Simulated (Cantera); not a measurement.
Source: NASA polynomial tables (part measured, part estimated), evaluated in Cantera. Values are per mole of reaction as written; species without (g) are pure solids or liquids, kept so even where they would boil at 1 bar.

Task: Between 500 and 700 K, where is each reaction favourable under standard conditions?
- O3(g) + 3 Hg(g) ⇌ 3 HgO
- 3 Hg + O3(g) ⇌ 3 HgO

Result: 
- O3(g) + 3 Hg(g) ⇌ 3 HgO: ΔG° is -324 kJ at 500 K and -219 kJ at 700 K; it stays negative (K > 1). ΔH° is -581 kJ and ΔS° -517 J/K at 700 K.
- 3 Hg + O3(g) ⇌ 3 HgO: ΔG° is -287 kJ at 500 K and -238 kJ at 700 K; it stays negative (K > 1). ΔH° is -404 kJ and ΔS° -237 J/K at 700 K.
